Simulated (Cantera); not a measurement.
A perfectly stirred reactor is fed with C2H6 : O2 : N2 = 1 : 2.5 : 12.2 (molar parts), equivalence ratio 1.4, at 680000 Pa; it is adiabatic with a 625 K inlet, and is followed from long to short residence time, starting on the burning branch (τ in s: 0.37, 0.14, 0.052, 0.02, 0.0074, 0.0028, 0.0011, 0.0004, 0.00015, 5.7e-05, 2.1e-05, 8.1e-06).

Computed with Cantera and GRI-Mech 3.0 (53 species, 325 reactions).

x: mole fraction; the columns are a selection and need not sum to one.

| τ (s) | T (K) | x C2H6 | x O2 | x C2H2 | x H | x H2O | x HO2 | x C2H |
|---|---|---|---|---|---|---|---|---|
| 0.37 | 2046 | 1.15e-7 | 1.74e-5 | 3.23e-5 | 0.000217 | 0.130 | ? | 3.47e-9 |
| 0.14 | 2047 | 3.09e-7 | 4.30e-5 | 8.73e-5 | 0.000230 | 0.130 | ? | 1.00e-8 |
| 0.052 | 2047 | 8.55e-7 | 0.000107 | 0.000233 | 0.000246 | 0.130 | ? | 2.93e-8 |
| 0.020 | 2048 | 2.26e-6 | 0.000248 | 0.000526 | 0.000273 | 0.131 | ? | 7.60e-8 |
| 0.0074 | 2046 | 5.98e-6 | 0.000559 | 0.000991 | 0.000322 | 0.132 | ? | 1.77e-7 |
| 0.0028 | 2040 | 1.47e-5 | 0.00114 | 0.00150 | 0.000410 | 0.132 | ? | 3.51e-7 |
| 0.0011 | 2028 | 3.33e-5 | 0.00212 | 0.00195 | 0.000548 | 0.132 | ? | 6.13e-7 |
| 0.00040 | 2001 | 8.15e-5 | 0.00415 | 0.00240 | 0.000748 | 0.132 | ? | 9.99e-7 |
| 0.00015 | 1940 | 0.000236 | 0.00915 | 0.00296 | 0.000859 | 0.130 | ? | 1.27e-6 |
| 5.7e-5 | 625 | 0.0637 | 0.159 | <1e-12 | <1e-12 | <1e-12 | <1e-12 | <1e-12 |
| 2.1e-5 | 625 | 0.0637 | 0.159 | <1e-12 | <1e-12 | <1e-12 | <1e-12 | <1e-12 |
| 8.1e-6 | 625 | 0.0637 | 0.159 | <1e-12 | <1e-12 | <1e-12 | <1e-12 | <1e-12 |

Fill in the missing entries.


- 0.37, x HO2: 5.42e-9
- 0.14, x HO2: 1.36e-8
- 0.052, x HO2: 3.52e-8
- 0.020, x HO2: 8.78e-8
- 0.0074, x HO2: 2.26e-7
- 0.0028, x HO2: 5.72e-7
- 0.0011, x HO2: 1.41e-6
- 0.00040, x HO2: 3.90e-6
- 0.00015, x HO2: 1.23e-5
